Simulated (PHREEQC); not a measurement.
Part of a PHREEQC output (ion-association model, wateq4f.dat) (species under 1e-09 mol/kgw left out):

```
Initial solution 1.

-----------------------------Solution composition------------------------------

	Elements           Molality       Moles

	F                 9.980e-03   9.980e-03
	K                 2.900e-03   2.900e-03
	N(-3)             3.600e-04   3.600e-04
	Si                1.800e-04   1.800e-04

----------------------------Description of solution----------------------------

                                       pH  =   3.040      Charge balance
                                       pe  =   4.000
                        Activity of water  =   1.000
                 Ionic strength (mol/kgw)  =   4.414e-03
                       Mass of water (kg)  =   1.000e+00
                 Total alkalinity (eq/kg)  =  -6.720e-03
                       Temperature (°C)  =  25.00
                  Electrical balance (eq)  =  -1.247e-18
 Percent error, 100*(Cat-|An|)/(Cat+|An|)  =  -0.00
                               Iterations  =  14
                                  Total H  = 1.110199e+02
                                  Total O  = 5.550622e+01

----------------------------Distribution of species----------------------------

                                               Log       Log       Log    mole V
   Species          Molality    Activity  Molality  Activity     Gamma  cm³/mol

   H+              9.736e-04   9.122e-04    -3.012    -3.040    -0.028      0.00
   H2O             5.551e+01   9.998e-01     1.744    -0.000     0.000     18.07
F             9.980e-03
   HF              4.834e-03   4.839e-03    -2.316    -2.315     0.000     (0)
   F-              3.803e-03   3.537e-03    -2.420    -2.451    -0.031     (0)
   SiF6-2          1.799e-04   1.358e-04    -3.745    -3.867    -0.122     (0)
   HF2-            7.061e-05   6.568e-05    -4.151    -4.183    -0.031     (0)
   H2F2            6.096e-05   6.102e-05    -4.215    -4.215     0.000     (0)
K             2.900e-03
   K+              2.900e-03   2.698e-03    -2.538    -2.569    -0.031     (0)
N(-3)         3.600e-04
   NH4+            3.600e-04   3.351e-04    -3.444    -3.475    -0.031     (0)
Si            1.800e-04
   SiF6-2          1.799e-04   1.358e-04    -3.745    -3.867    -0.122     (0)
   H4SiO4          6.604e-08   6.610e-08    -7.180    -7.180     0.000     (0)

------------------------------Saturation indices-------------------------------

  Phase               SI** log IAP   log K(298 K,   1 atm)

  Chalcedony       -3.63     -7.18   -3.55  SiO2
  Cristobalite     -3.59     -7.18   -3.59  SiO2
  H2(g)           -14.08    -17.23   -3.15  H2
  H2O(g)           -1.51     -0.00    1.51  H2O
  NH3(g)          -11.45     -9.68    1.77  NH3
  O2(g)           -55.03    -57.92   -2.89  O2
  Quartz           -3.20     -7.18   -3.98  SiO2
  Silicagel        -4.16     -7.18   -3.02  SiO2
  SiO2(a)          -4.47     -7.18   -2.71  SiO2

**For a gas, SI = log10(fugacity). Fugacity = pressure * phi / 1 atm.
  For ideal gases, phi = 1.
```

What share of the F does its main species hold, and what mean charge does dissolved F carry?

HF holds 48 % of the F; over all its species the charge per F is -0.42.

This is a speciation only: nothing precipitates in the calculation. SiF6-2 is the database's only silicon fluoride. Rows of some solids may be left out of the saturation table. The pe isn't typed and stays at its default of 4, so the indices of metals, sulfur and redox gases mean little.
